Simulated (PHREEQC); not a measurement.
PHREEQC input (ion-association model, phreeqc.dat):

```
SOLUTION 1
  temp 25
  units mol/kgw
  pH 7 charge
  N(-3) 0.21
  Al 0.0073
  Na 0.0073
END
```

Output (species under 1e-08 mol/kgw left out):

```
Initial solution 1.

-----------------------------Solution composition------------------------------

	Elements           Molality       Moles

	Al                7.300e-03   7.300e-03
	N(-3)             2.100e-01   2.100e-01
	Na                7.300e-03   7.300e-03

----------------------------Description of solution----------------------------

                                       pH  =  11.280      Charge balance
                                       pe  =   4.000
    Specific Conductance (µS/cm,  25°C)  = 881
                        Density (g/cm³)  =   0.99644
                               Volume (L)  =   1.00806
                        Activity of water  =   0.996
                 Ionic strength (mol/kgw)  =   9.430e-03
                       Mass of water (kg)  =   1.000e+00
                 Total alkalinity (eq/kg)  =   2.392e-01
                       Temperature (°C)  =  25.00
                  Electrical balance (eq)  =  -1.745e-11
 Percent error, 100*(Cat-|An|)/(Cat+|An|)  =  -0.00
                               Iterations  =  11
                                  Total H  = 1.116759e+02
                                  Total O  = 5.553755e+01

----------------------------Distribution of species----------------------------

                                               Log       Log       Log    mole V
   Species          Molality    Activity  Molality  Activity     Gamma  cm³/mol

   OH-             2.130e-03   1.923e-03    -2.672    -2.716    -0.045     -4.04
   H2O             5.551e+01   9.961e-01     1.744    -0.002     0.000     18.07
Al            7.300e-03
   Al(OH)4-        7.300e-03   6.607e-03    -2.137    -2.180    -0.043     (0)
   Al(OH)3         1.841e-08   1.845e-08    -7.735    -7.734     0.001     (0)
N(-3)         2.100e-01
   NH3             2.079e-01   2.083e-01    -0.682    -0.681     0.001     24.42
   NH4+            2.130e-03   1.917e-03    -2.672    -2.717    -0.046     18.02
Na            7.300e-03
   Na+             7.300e-03   6.611e-03    -2.137    -2.180    -0.043     -1.38

------------------------------Saturation indices-------------------------------

  Phase               SI** log IAP   log K(298 K,   1 atm)

  Al(OH)3(a)       -1.59      9.21   10.80  Al(OH)3
  Gibbsite          1.10      9.21    8.11  Al(OH)3
  H2(g)           -30.61    -33.71   -3.10  H2
  H2O(g)           -1.50     -0.00    1.50  H2O
  NH3(g)           -2.48     -0.68    1.80  NH3
  O2(g)           -22.07    -24.96   -2.89  O2

**For a gas, SI = log10(fugacity). Fugacity = pressure * phi / 1 atm.
  For ideal gases, phi = 1.
```

Precipitation was switched off in this run. Examples of supersaturated solids here: Gibbsite (slow to form). Others may be too. Rows of some solids may be left out of the saturation table. The pe isn't typed and stays at its default of 4, so the indices of metals, sulfur and redox gases mean little. The printed conductance leaves out ions that have no diffusion coefficient in the database.
